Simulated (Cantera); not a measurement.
A Cantera script and what it prints.

```python
import numpy as np
import cantera as ct

gas_names = """
    C CF CF2 CF3 CF4 CH CHF3 CH2 CH2F2 CH3 CH3F CH4 C2 C2F2 C2F4 C2H C2HF C2H2,acetylene C2H2,vinylidene
    C2H3,vinyl C2H4 C2H5 C2H6 C3 C3H3,propargyl C3H4,allene C3H4,propyne C3H4,cyclo- C3H5,allyl
    C3H6,propylene C3H6,cyclo- C3H7,n-propyl C3H7,i-propyl C3H8 C4 C4H2 C4H4,1,3-cyclo- C4H6,butadiene
    C4H6,2-butyne C4H6,cyclo- C4H8,1-butene C4H8,cis2-buten C4H8,tr2-butene C4H8,isobutene C4H8,cyclo-
    C4H9,n-butyl C4H9,i-butyl C4H9,s-butyl C4H9,t-butyl C4H10,isobutane C4H10,n-butane C5 C5H6,1,3cyclo-
    C5H8,cyclo- C5H10,1-pentene C5H10,cyclo- C5H11,pentyl C5H11,t-pentyl C5H12,n-pentane C5H12,i-pentane
    CH3C(CH3)2CH3 C6H2 C6H5,phenyl C6H6 C6H10,cyclo- C6H12,1-hexene C6H12,cyclo- C6H13,n-hexyl
    C7H7,benzyl C7H8 C7H14,1-heptene C7H15,n-heptyl C7H16,n-heptane C8H8,styrene C8H10,ethylbenz
    C8H16,1-octene C8H17,n-octyl C8H18,isooctane C8H18,n-octane C9H19,n-nonyl C10H8,naphthale
    C10H21,n-decyl C12H9,o-bipheny C12H10,bipheny F F2 H HF H2 H2F2 H3F3 H4F4 H5F5 H6F6 H7F7
""".split()
cond_names = """
    C(gr) C6H6(L) C7H8(L) C8H18(L),n-octa
""".split()


def load(file, names, dense=False):
    # The tables refer to 1 bar. Condensed volumes are neglected.
    table = {s.name: s for s in ct.Species.list_from_file(file)}
    out = []
    for n in names:
        d = dict(table[n].input_data)
        d["thermo"] = dict(d["thermo"], **{"reference-pressure": 1e5})
        if dense:
            d["equation-of-state"] = {"model": "constant-volume", "density": "1e6 g/cm^3"}
        out.append(ct.Species.from_dict(d))
    return out


gas = ct.Solution(thermo="ideal-gas", species=load("nasa_gas.yaml", gas_names))
cond = {s.name: ct.Solution(thermo="fixed-stoichiometry", species=[s], name=s.name)
        for s in load("nasa_condensed.yaml", cond_names, dense=True)}
atoms = {
    'C2F6': {'C': 2, 'F': 6},
    'CH4': {'C': 1, 'H': 4},
    'H2': {'H': 2},
}
top_T = {'C(gr)': 4500}  # K; cautious upper limits of use, not melting points


def equilibrate(T, P, feed):
    n = {}
    for name, mol in feed.items():
        for a, k in atoms[name].items():
            n[a] = n.get(a, 0.0) + k * mol
    gas.TPX = T, P, n
    mass = sum(n.values()) * gas.mean_molecular_weight
    gas.equilibrate("TP")
    valid = [c for c in cond.values() if c.min_temp <= T <= top_T.get(c.name, c.max_temp)]
    mix = ct.Mixture([(gas, mass / gas.mean_molecular_weight)] + [(c, 0.0) for c in valid])
    mix.T, mix.P = T, P
    mix.equilibrate("TP", solver="vcs", rtol=1e-11, max_steps=5000)
    return mix


results = []
feed = {'C2F6': 1, 'CH4': 1.1, 'H2': 0.14}  # mol
T = 1775  # K
P = 133.322  # Pa
mix = equilibrate(T, P, feed)
results.append((T, P, feed, dict(zip(mix.species_names, mix.species_moles))))
print(gas.report(threshold=1e-06))
for i in range(1, mix.n_phases):
    print(f"{mix.phase(i).name:16s} {mix.phase_moles(i):12.5e} mol")
```

Output:

```
       temperature   1775 K
          pressure   133.32 Pa
           density   0.0002193 kg/m^3
  mean mol. weight   24.276 kg/kmol
   phase of matter   gas

                          1 kg             1 kmol
                     ---------------   ---------------
          enthalpy       -1.0587e+07       -2.5702e+08  J
   internal energy       -1.1195e+07       -2.7178e+08  J
           entropy             12241        2.9717e+05  J/K
    Gibbs function       -3.2316e+07        -7.845e+08  J
 heat capacity c_p            1548.7             37597  J/K
 heat capacity c_v            1206.2             29282  J/K

                      mass frac. Y      mole frac. X     chem. pot. / RT
                     ---------------   ---------------   ---------------
                CF        1.1971e-05        9.3713e-06           -30.309
               CF2          0.018539         0.0089997           -58.101
               CF3        0.00092485        0.00032536           -85.893
               CF4           0.21276           0.05869           -113.69
                 F         0.0055678         0.0071146           -27.792
                 H        4.9813e-08        1.1997e-06           -21.659
                HF           0.76219           0.92486           -49.452
     [  +88 minor]        2.0233e-06        7.1267e-07

C(gr)             2.75578e+00 mol
```

Cantera equilibrium calculation (NASA polynomials, part measured and part estimated; ideal gas, pure solids and liquids). The feed counts by its element totals alone. Gases not in the tables: C2F6 and larger saturated fluorocarbons.
